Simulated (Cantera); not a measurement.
Input: 1 mol CHF₃, 0.49 mol CH₄, held at 2123 K and 25.0 Pa.

Method: chemical equilibrium by Gibbs-energy minimisation in Cantera with the NASA 1993 tables (ideal gas, pure condensed phases). The numbers say what is thermodynamically allowed, not how fast it happens.

| species | before | after |
|---|---|---|
| HF | 0.982 | 0.991 |
| F | 0.0153 | 0.00622 |
| CF₂ | 0.000145 | 0.00187 |
| H | 0.00218 | 4.26e-6 |
| CF₄ | 6.26e-9 | 0.000846 |
| H₂ | 9.25e-5 | 8.66e-8 |
| CF₃ | 3.55e-8 | 1.63e-5 |
| CF | 0.000125 | 6.89e-6 |
| C(graphite), mol | 1.49 | 1.48 |
Gas species are given as mole fractions.

Task: Name the change that produced these shifts.
(A) pressure from 25.0 Pa to 210 Pa
(B) CH₄ from 0.49 to 1.1 mol
(C) temperature from 2123 K to 1748.15 K
(D) CH₄ from 0.49 to 1.5 mol

Result: C, temperature from 2123 K to 1748.15 K
